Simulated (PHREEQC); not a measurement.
Reverse-osmosis permeate

Synthetic water in mg/kgw, 70 °C, pH 6.83, pe 10: Na 0.482; K 0.0173; Ca 0.966; Mg 1.54; Cl 2.27; S(6) as SO4 0.19; Alkalinity as HCO3 7.95; Si as SiO2 0.0316; F 0.00497; Ba 0.393.

Valence states are taken as typed.

Computed with PHREEQC (ion-association model, wateq4f.dat).

Each row changes one thing in this solution. This is a speciation only: nothing precipitates in the calculation.

| case | HCO3- (mol/kgw) | CO2 (mol/kgw) | SO4-2 (mol/kgw) | MgHCO3+ (mol/kgw) | CO3-2 (mol/kgw) | MgSO4 (mol/kgw) | SI of Barite (BaSO4) | SI of Magnesite (MgCO3) |
|---|---|---|---|---|---|---|---|---|
| as made | 0.000129 | 3.80e-5 | 1.90e-6 | 1.27e-7 | 6.92e-8 | 6.49e-8 | -1.78 | -2.81 |
| pH from 6.83 to 5.83 at the same alkalinity | 0.000131 | 0.000387 | 1.90e-6 | 1.29e-7 | 7.06e-9 | 6.49e-8 | -1.78 | -3.80 |
| temperature from 70 to 35 °C at the same typed pH | 0.000130 | 3.85e-5 | 1.94e-6 | 9.38e-8 | … | 3.14e-8 | -1.50 | -3.37 |
| all concentrations times 2 at the same typed pH | 0.000258 | … | 3.67e-6 | 4.90e-7 | 1.42e-7 | 2.34e-7 | -1.23 | -2.23 |

Problem. What belongs in the gaps?

Solution. 
- temperature from 70 to 35 °C at the same typed pH, CO3-2 (mol/kgw): 5.22e-8
- all concentrations times 2 at the same typed pH, CO2 (mol/kgw): 7.55e-5

Away from 25 °C the constants follow the database's enthalpies or fits; those with neither stay at their 25 °C values. SiF6-2 is the database's only silicon fluoride.
